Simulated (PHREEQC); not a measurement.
Part of a PHREEQC output (ion-association model, phreeqc.dat) (species under 1e-09 mol/kgw left out):

```
Initial solution 1.

-----------------------------Solution composition------------------------------

	Elements           Molality       Moles

	C(4)              2.200e-01   2.200e-01
	Mg                1.200e-01   1.200e-01
	Na                2.200e-01   2.200e-01
	S(6)              1.200e-01   1.200e-01

----------------------------Description of solution----------------------------

                                       pH  =   7.629      Charge balance
                                       pe  =   4.000
    Specific Conductance (µS/cm,  25°C)  = 21447
                        Density (g/cm³)  =   1.02880
                               Volume (L)  =   1.00392
                        Activity of water  =   0.990
                 Ionic strength (mol/kgw)  =   4.309e-01
                       Mass of water (kg)  =   1.000e+00
                 Total alkalinity (eq/kg)  =   2.200e-01
                       Total CO2 (mol/kg)  =   2.200e-01
                       Temperature (°C)  =  25.00
                           Pressure (atm)  = 100.00
                  Electrical balance (eq)  =  -5.223e-13
 Percent error, 100*(Cat-|An|)/(Cat+|An|)  =  -0.00
                               Iterations  =  11
                                  Total H  = 1.112220e+02
                                  Total O  = 5.664101e+01

----------------------------Distribution of species----------------------------

                                               Log       Log       Log    mole V
   Species          Molality    Activity  Molality  Activity     Gamma  cm³/mol

   OH-             7.178e-07   4.636e-07    -6.144    -6.334    -0.190     -2.70
   H+              3.051e-08   2.351e-08    -7.516    -7.629    -0.113      0.00
   H2O             5.551e+01   9.901e-01     1.744    -0.004     0.000     17.99
C(4)          2.200e-01
   HCO3-           1.706e-01   1.197e-01    -0.768    -0.922    -0.154     26.34
   MgHCO3+         2.955e-02   1.957e-02    -1.530    -1.708    -0.179      6.11
   NaHCO3          9.469e-03   1.046e-02    -2.024    -1.981     0.043      1.80
   CO2             5.206e-03   5.749e-03    -2.284    -2.240     0.043     34.39
   MgCO3           3.158e-03   3.487e-03    -2.501    -2.458     0.043    -16.34
   CO3-2           1.105e-03   2.676e-04    -2.957    -3.572    -0.616     -1.88
   NaCO3-          9.409e-04   6.887e-04    -3.026    -3.162    -0.136      2.55
   (CO2)2          5.493e-07   6.066e-07    -6.260    -6.217     0.043     68.77
Mg            1.200e-01
   Mg+2            4.659e-02   1.396e-02    -1.332    -1.855    -0.524    -19.86
   MgSO4           4.070e-02   4.495e-02    -1.390    -1.347     0.043      6.13
   MgHCO3+         2.955e-02   1.957e-02    -1.530    -1.708    -0.179      6.11
   MgCO3           3.158e-03   3.487e-03    -2.501    -2.458     0.043    -16.34
   MgOH+           2.915e-06   2.118e-06    -5.535    -5.674    -0.139     (0)
Na            2.200e-01
   Na+             1.954e-01   1.409e-01    -0.709    -0.851    -0.142     -0.38
   NaSO4-          1.421e-02   9.970e-03    -1.847    -2.001    -0.154     18.93
   NaHCO3          9.469e-03   1.046e-02    -2.024    -1.981     0.043      1.80
   NaCO3-          9.409e-04   6.887e-04    -3.026    -3.162    -0.136      2.55
S(6)          1.200e-01
   SO4-2           6.508e-02   1.429e-02    -1.187    -1.845    -0.659     16.37
   MgSO4           4.070e-02   4.495e-02    -1.390    -1.347     0.043      6.13
   NaSO4-          1.421e-02   9.970e-03    -1.847    -2.001    -0.154     18.93
   HSO4-           4.044e-08   2.960e-08    -7.393    -7.529    -0.136     40.60

------------------------------Saturation indices-------------------------------

  Phase               SI** log IAP   log K(298 K, 100 atm)

  CO2(g)           -0.71     -2.24   -1.53  CO2
  H2(g)           -23.31    -26.46   -3.15  H2
  H2O(g)           -1.48     -0.00    1.47  H2O
  O2(g)           -36.62    -39.56   -2.95  O2

**For a gas, SI = log10(fugacity). Fugacity = pressure * phi / 1 atm.
  For ideal gases, phi = 1.
```

Problem. What share of the Mg does its main species hold, and what mean charge does dissolved Mg carry?

Solution. Mg+2 holds 39 % of the Mg; over all its species the charge per Mg is 1.02.

Precipitation was switched off in this run. Species that the database lacks are ignored. Under pressure, the constants of complexes without a molar volume in the database are unreliable. Rows of some solids may be left out of the saturation table. The pe isn't typed and stays at its default of 4, so the indices of metals, sulfur and redox gases mean little. Solids without a molar volume get a wrong pressure term in the table.
